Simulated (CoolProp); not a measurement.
A single-stage vapour-compression cycle with the fluid: evaporating at 209.15 K (dew point), condensing at 253.15 K (bubble point), superheat 2 K, subcooling 2 K, compressor efficiency 0.85, no pressure losses. The same conditions are run with several fluids, on thermodynamics alone (safety and materials aside).

Values from CoolProp's reference Helmholtz-energy equation of state of each fluid (C3F8 (R218): Lemmon 2006; nitrous oxide: Lemmon 2006; dimethyl ether: Wu 2011; CHF3 (R23): Penoncello 2003; propylene: Lemmon 2013; carbonyl sulfide: Lemmon 2006).

| fluid | cooling COP | pressure ratio | discharge temperature (K) | refrigerating effect (kJ/kg) | volumetric capacity (kJ/m³) |
|---|---|---|---|---|---|
| C3F8 (R218) | 3.14 | 8.37 | 253.1 | 75.3 | 201 |
| nitrous oxide | 3.17 | 4.99 | … | 269 | 2590 |
| dimethyl ether | 3.49 | 9.87 | 304.0 | 418 | 139 |
| CHF3 (R23) | 3.17 | 5.38 | 300.1 | … | 1880 |
| propylene | … | 6.79 | 293.0 | 366 | … |
| carbonyl sulfide | … | 6.71 | 333.6 | 269 | … |

Q: What belongs in the gaps?

A: 
- nitrous oxide, discharge temperature (K): 321.2
- CHF3 (R23), refrigerating effect (kJ/kg): 168
- propylene, cooling COP: 3.45
- propylene, volumetric capacity (kJ/m³): 402
- carbonyl sulfide, cooling COP: 3.39
- carbonyl sulfide, volumetric capacity (kJ/m³): 476

The compression ends wet for: C3F8 (R218).
